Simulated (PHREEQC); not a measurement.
PHREEQC input (ion-association model, wateq4f.dat):

```
SOLUTION 1
  temp 20
  units mol/kgw
  pH 7 charge
  Cl 0.170078
  Na 7.8e-05
  S(6) 3.6e-05
  Mn(2) 3.6e-05
END
```

Output (species under 1e-10 mol/kgw left out):

```
Initial solution 1.

-----------------------------Solution composition------------------------------

	Elements           Molality       Moles

	Cl                1.701e-01   1.701e-01
	Mn(2)             3.600e-05   3.600e-05
	Na                7.800e-05   7.800e-05
	S(6)              3.600e-05   3.600e-05

----------------------------Description of solution----------------------------

                                       pH  =   0.864      Charge balance
                                       pe  =   4.000
                        Activity of water  =   0.994
                 Ionic strength (mol/kgw)  =   1.701e-01
                       Mass of water (kg)  =   1.000e+00
                 Total alkalinity (eq/kg)  =  -1.700e-01
                       Temperature (°C)  =  20.00
                  Electrical balance (eq)  =  -1.023e-16
 Percent error, 100*(Cat-|An|)/(Cat+|An|)  =  -0.00
                               Iterations  =   9
                                  Total H  = 1.111824e+02
                                  Total O  = 5.550636e+01

----------------------------Distribution of species----------------------------

                                               Log       Log       Log    mole V
   Species          Molality    Activity  Molality  Activity     Gamma  cm³/mol

   H+              1.700e-01   1.369e-01    -0.770    -0.864    -0.094      0.00
   H2O             5.551e+01   9.942e-01     1.744    -0.003     0.000     18.05
Cl            1.701e-01
   Cl-             1.701e-01   1.235e-01    -0.769    -0.908    -0.139     (0)
   MnCl+           6.724e-06   5.049e-06    -5.172    -5.297    -0.124     (0)
   MnCl2           2.616e-07   2.721e-07    -6.582    -6.565     0.017     (0)
   MnCl3-          1.232e-08   9.253e-09    -7.909    -8.034    -0.124     (0)
Mn(2)         3.600e-05
   Mn+2            2.900e-05   1.004e-05    -4.538    -4.998    -0.461     (0)
   MnCl+           6.724e-06   5.049e-06    -5.172    -5.297    -0.124     (0)
   MnCl2           2.616e-07   2.721e-07    -6.582    -6.565     0.017     (0)
   MnCl3-          1.232e-08   9.253e-09    -7.909    -8.034    -0.124     (0)
   MnSO4           2.903e-09   3.019e-09    -8.537    -8.520     0.017     (0)
Na            7.800e-05
   Na+             7.800e-05   5.881e-05    -4.108    -4.231    -0.123     (0)
   NaSO4-          7.021e-10   5.318e-10    -9.154    -9.274    -0.121     (0)
S(6)          3.600e-05
   HSO4-           3.004e-05   2.228e-05    -4.522    -4.652    -0.130     (0)
   SO4-2           5.958e-06   1.864e-06    -5.225    -5.730    -0.505     (0)
   MnSO4           2.903e-09   3.019e-09    -8.537    -8.520     0.017     (0)
   NaSO4-          7.021e-10   5.318e-10    -9.154    -9.274    -0.121     (0)

------------------------------Saturation indices-------------------------------

  Phase               SI** log IAP   log K(293 K,   1 atm)

  Birnessite      -37.15      6.45   43.60  MnO2
  H2(g)            -9.73    -12.86   -3.13  H2
  H2O(g)           -1.64     -0.00    1.64  H2O
  Halite           -6.71     -5.14    1.57  NaCl
  Hausmannite     -62.38     -0.10   62.29  Mn3O4
  Manganite       -23.75      1.59   25.34  MnOOH
  Mirabilite      -12.86    -14.22   -1.35  Na2SO4:10H2O
  MnCl2:4H2O       -9.32     -6.83    2.49  MnCl2:4H2O
  MnSO4           -13.59    -10.73    2.86  MnSO4
  Nsutite         -36.11      6.45   42.56  MnO2
  O2(g)           -65.46    -68.32   -2.85  O2
  Pyrochroite     -18.48     -3.28   15.20  Mn(OH)2
  Pyrolusite      -35.74      6.45   42.19  MnO2
  Thenardite      -14.02    -14.19   -0.17  Na2SO4

**For a gas, SI = log10(fugacity). Fugacity = pressure * phi / 1 atm.
  For ideal gases, phi = 1.
```

No solid was allowed to form. Rows of some solids may be left out of the saturation table. The pe isn't typed and stays at its default of 4, so the indices of metals, sulfur and redox gases mean little.
